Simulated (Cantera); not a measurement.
Charge: 1 mol C₂H₂, 1.1 mol O₂, 21 mol N₂, held at 452 °C and 0.100 bar.

Method: chemical equilibrium by Gibbs-energy minimisation in Cantera with the NASA 1993 tables (ideal gas, pure condensed phases). Candidate condensed phases: C, C₆H₆, C₇H₈, C₈H₁₈, H₂O; 136 gas species. Kinetics and transport are ignored.

Base state: N₂ 0.907, CO₂ 0.0349, H₂ 0.0324, CO 0.0155, H₂O 0.00968, CH₄ 0.000539 (mole fractions); condensed: C(graphite).

Problem. What changes in the equilibrium state with this change: C₂H₂ replaced by C₃H₈?

Solution. 
```
species             before    after
----------------  --------  -------
N₂                   0.907    0.816
H₂                  0.0324    0.114
H₂O                0.00968   0.0275
CO₂                 0.0349   0.0227
CO                  0.0155   0.0125
CH₄               0.000539  0.00672
NH₃                3.81e-6  2.40e-5
C(graphite), mol     0.820     1.92
```
